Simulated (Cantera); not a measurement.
Source: NASA polynomial tables (part measured, part estimated), evaluated in Cantera. Values are per mole of reaction as written; species without (g) are pure solids or liquids, kept so even where they would boil at 1 bar.

2 OH(g) + Cu = H₂O(g) + CuO

```
T (K)  ΔH° (kJ)  ΔS° (J/K)  ΔG° (kJ)  log10 K
-----  --------  ---------  --------  -------
300      -476.6     -169.2    -425.8    74.14
1023        [?]        [?]       [?]      [?]
1048        [?]        [?]       [?]      [?]
1073     -475.0     -168.5    -294.1    14.32
1098        [?]        [?]       [?]      [?]
1123        [?]        [?]       [?]      [?]
```

Q: Fill in the missing entries.

A: 
- 1023, ΔH° (kJ): -475.3
- 1023, ΔS° (J/K): -168.9
- 1023, ΔG° (kJ): -302.6
- 1023, log10 K: 15.45
- 1048, ΔH° (kJ): -475.1
- 1048, ΔS° (J/K): -168.7
- 1048, ΔG° (kJ): -298.4
- 1048, log10 K: 14.87
- 1098, ΔH° (kJ): -474.8
- 1098, ΔS° (J/K): -168.4
- 1098, ΔG° (kJ): -289.9
- 1098, log10 K: 13.79
- 1123, ΔH° (kJ): -474.6
- 1123, ΔS° (J/K): -168.2
- 1123, ΔG° (kJ): -285.7
- 1123, log10 K: 13.29
